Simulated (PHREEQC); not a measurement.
PHREEQC input (ion-association model, phreeqc.dat):

```
SOLUTION 1
  temp 60
  units mol/kgw
  pH 7 charge
  Cl 0.54
  Mn(2) 0.27
  N(5) 0.00132
  Fe(3) 0.00044
  Br 0.034
  C(4) 1 CO2(g) -3.4
END
```

Output:

```
Initial solution 1.

-----------------------------Solution composition------------------------------

	Elements           Molality       Moles

	Br                3.400e-02   3.400e-02
	C(4)              5.590e-06   5.590e-06  Equilibrium with CO2(g)
	Cl                5.400e-01   5.400e-01
	Fe(3)             4.400e-04   4.400e-04
	Mn(2)             2.700e-01   2.700e-01
	N(5)              1.320e-03   1.320e-03

----------------------------Description of solution----------------------------

                                       pH  =   1.598      Charge balance
                                       pe  =   4.000
    Specific Conductance (µS/cm,  60°C)  = 79001
                        Density (g/cm³)  =   1.01259
                               Volume (L)  =   1.02394
                        Activity of water  =   0.986
                 Ionic strength (mol/kgw)  =   6.866e-01
                       Mass of water (kg)  =   1.000e+00
                 Total alkalinity (eq/kg)  =  -3.488e-02
                       Total CO2 (mol/kg)  =   5.590e-06
                       Temperature (°C)  =  60.00
                  Electrical balance (eq)  =   1.431e-15
 Percent error, 100*(Cat-|An|)/(Cat+|An|)  =   0.00
                               Iterations  =  18
                                  Total H  = 1.110465e+02
                                  Total O  = 5.551021e+01

----------------------------Distribution of species----------------------------

                                               Log       Log       Log    mole V
   Species          Molality    Activity  Molality  Activity     Gamma  cm³/mol

   H+              3.402e-02   2.525e-02    -1.468    -1.598    -0.129      0.00
   OH-             6.399e-12   3.771e-12   -11.194   -11.424    -0.230     -2.16
   H2O             5.551e+01   9.865e-01     1.744    -0.006     0.000     18.32
Br            3.400e-02
   Br-             3.400e-02   1.925e-02    -1.469    -1.716    -0.247     25.99
C(4)          5.590e-06
   CO2             5.590e-06   6.547e-06    -5.253    -5.184     0.069     36.19
   MnHCO3+         7.311e-10   4.724e-10    -9.136    -9.326    -0.190     (0)
   HCO3-           1.989e-10   1.311e-10    -9.701    -9.883    -0.181     28.01
   (CO2)2          1.731e-12   2.028e-12   -11.762   -11.693     0.069     72.38
   MnCO3           1.022e-15   1.197e-15   -14.990   -14.922     0.069     (0)
   CO3-2           1.977e-18   3.727e-19   -17.704   -18.429    -0.725     -2.82
Cl            5.400e-01
   Cl-             4.568e-01   2.792e-01    -0.340    -0.554    -0.214     19.01
   MnCl+           7.119e-02   4.600e-02    -1.148    -1.337    -0.190      1.47
   MnCl2           4.787e-03   5.607e-03    -2.320    -2.251     0.069     57.30
   MnCl3-          6.672e-04   4.311e-04    -3.176    -3.365    -0.190     45.16
   FeCl+2          3.360e-04   5.859e-05    -3.474    -4.232    -0.758     (0)
   FeCl2+          4.189e-05   2.707e-05    -4.378    -4.567    -0.190     (0)
   FeCl3           6.454e-07   7.559e-07    -6.190    -6.122     0.069     (0)
Fe(3)         4.400e-04
   FeCl+2          3.360e-04   5.859e-05    -3.474    -4.232    -0.758     (0)
   FeCl2+          4.189e-05   2.707e-05    -4.378    -4.567    -0.190     (0)
   Fe+3            3.765e-05   2.575e-06    -4.424    -5.589    -1.165     (0)
   FeOH+2          2.354e-05   4.105e-06    -4.628    -5.387    -0.758     (0)
   FeCl3           6.454e-07   7.559e-07    -6.190    -6.122     0.069     (0)
   Fe(OH)2+        2.644e-07   1.742e-07    -6.578    -6.759    -0.181     (0)
   Fe2(OH)2+4      1.792e-08   1.243e-10    -7.747    -9.906    -2.159     (0)
   Fe(OH)3         2.931e-12   3.433e-12   -11.533   -11.464     0.069     (0)
   Fe3(OH)4+5      5.934e-13   2.514e-16   -12.227   -15.600    -3.373     (0)
   Fe(OH)4-        6.537e-19   4.307e-19   -18.185   -18.366    -0.181     (0)
H(0)          5.644e-15
   H2              2.822e-15   3.305e-15   -14.549   -14.481     0.069     28.58
Mn(2)         2.700e-01
   Mn+2            1.934e-01   4.044e-02    -0.714    -1.393    -0.680    -16.41
   MnCl+           7.119e-02   4.600e-02    -1.148    -1.337    -0.190      1.47
   MnCl2           4.787e-03   5.607e-03    -2.320    -2.251     0.069     57.30
   MnCl3-          6.672e-04   4.311e-04    -3.176    -3.365    -0.190     45.16
   Mn(NO3)2        7.158e-08   8.384e-08    -7.145    -7.077     0.069     34.51
   MnOH+           8.074e-10   5.218e-10    -9.093    -9.283    -0.190     (0)
   MnHCO3+         7.311e-10   4.724e-10    -9.136    -9.326    -0.190     (0)
   MnCO3           1.022e-15   1.197e-15   -14.990   -14.922     0.069     (0)
   Mn(OH)3-        5.912e-32   3.820e-32   -31.228   -31.418    -0.190     (0)
N(5)          1.320e-03
   NO3-            1.320e-03   7.474e-04    -2.879    -3.126    -0.247     32.39
   Mn(NO3)2        7.158e-08   8.384e-08    -7.145    -7.077     0.069     34.51
O(0)          0.000e+00
   O2              0.000e+00   0.000e+00   -53.390   -53.322     0.069     32.38

------------------------------Saturation indices-------------------------------

  Phase               SI** log IAP   log K(333 K,   1 atm)

  CO2(g)           -3.40     -5.18   -1.78  CO2	 Pressure   0.0 atm, phi 1.000
  Fe(OH)3(a)       -5.71     -0.81    4.89  Fe(OH)3
  Goethite          1.31     -0.81   -2.12  FeOOH
  H2(g)           -11.34    -14.48   -3.14  H2
  H2O(g)           -0.71     -0.01    0.71  H2O
  Hausmannite     -36.70     16.58   53.28  Mn3O4
  Hematite          4.77     -1.61   -6.38  Fe2O3
  Manganite       -17.95      7.39   25.34  MnOOH
  O2(g)           -50.26    -53.32   -3.06  O2
  Pyrochroite     -13.41      1.79   15.20  Mn(OH)2
  Pyrolusite      -23.39     12.98   36.37  MnO2:H2O
  Rhodochrosite    -8.58    -19.82  -11.24  MnCO3

**For a gas, SI = log10(fugacity). Fugacity = pressure * phi / 1 atm.
  For ideal gases, phi = 1.
```

This is a speciation only: nothing precipitates in the calculation. The solution is supersaturated, for example in Hematite (slow to form), Goethite (slow to form), so a real one may precipitate; this is no full list. Complexes and solids missing from the database can't appear. At this temperature some constants are extrapolated from 25 °C, and those without enthalpy data are left unchanged. Rows of some solids may be left out of the saturation table. The pe isn't typed and stays at its default of 4, so the indices of metals, sulfur and redox gases mean little. The printed conductance leaves out ions that have no diffusion coefficient in the database. Solids whose constants lack an enthalpy keep their 25 °C log K in the table.
